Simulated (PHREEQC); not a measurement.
Part of a PHREEQC output (ion-association model, phreeqc.dat) (species under 1e-09 mol/kgw left out):

```
Initial solution 1.

-----------------------------Solution composition------------------------------

	Elements           Molality       Moles

	Cl                3.400e-04   3.400e-04
	Cu(2)             7.117e-02   7.117e-02
	N(5)              1.430e+00   1.430e+00
	S(6)              7.100e-02   7.100e-02

----------------------------Description of solution----------------------------

                                       pH  =   0.001      Charge balance
                                       pe  =   4.000
    Specific Conductance (µS/cm,  25°C)  = 333369
                        Density (g/cm³)  =   1.05097
                               Volume (L)  =   1.04805
                        Activity of water  =   0.950
                 Ionic strength (mol/kgw)  =   1.580e+00
                       Mass of water (kg)  =   1.000e+00
                 Total alkalinity (eq/kg)  =  -1.430e+00
                       Temperature (°C)  =  25.00
                  Electrical balance (eq)  =   8.457e-13
 Percent error, 100*(Cat-|An|)/(Cat+|An|)  =   0.00
                               Iterations  =  10
                                  Total H  = 1.124424e+02
                                  Total O  = 6.008022e+01

----------------------------Distribution of species----------------------------

                                               Log       Log       Log    mole V
   Species          Molality    Activity  Molality  Activity     Gamma  cm³/mol

   H+              1.365e+00   9.981e-01     0.135    -0.001    -0.136      0.00
   H2O             5.551e+01   9.501e-01     1.744    -0.022     0.000     18.07
Cl            3.400e-04
   Cl-             3.283e-04   1.935e-04    -3.484    -3.713    -0.230     19.16
   CuCl+           1.165e-05   6.678e-06    -4.934    -5.175    -0.242      3.20
Cu(2)         7.117e-02
   Cu+2            7.005e-02   1.282e-02    -1.155    -1.892    -0.737    -24.82
   CuSO4           1.107e-03   1.592e-03    -2.956    -2.798     0.158     13.09
   CuCl+           1.165e-05   6.678e-06    -4.934    -5.175    -0.242      3.20
N(5)          1.430e+00
   NO3-            1.430e+00   7.396e-01     0.155    -0.131    -0.286     30.78
S(6)          7.100e-02
   HSO4-           6.506e-02   5.902e-02    -1.187    -1.229    -0.042     41.30
   SO4-2           4.831e-03   6.082e-04    -2.316    -3.216    -0.900     19.14
   CuSO4           1.107e-03   1.592e-03    -2.956    -2.798     0.158     13.09

------------------------------Saturation indices-------------------------------

  Phase               SI** log IAP   log K(298 K,   1 atm)

  H2(g)            -8.05    -11.15   -3.10  H2
  H2O(g)           -1.53     -0.02    1.50  H2O
  O2(g)           -67.23    -70.12   -2.89  O2

**For a gas, SI = log10(fugacity). Fugacity = pressure * phi / 1 atm.
  For ideal gases, phi = 1.
```

**Question.** What share of the Cl does its main species hold, and what mean charge does dissolved Cl carry?

**Answer.** Cl- holds 97 % of the Cl; over all its species the charge per Cl is -0.93.

This is a speciation only: nothing precipitates in the calculation. Caution: at this ionic strength the ion-association model is outside its range; a Pitzer model would be the better tool where its parameters exist. Rows of some solids may be left out of the saturation table. The pe isn't typed and stays at its default of 4, so the indices of metals, sulfur and redox gases mean little.
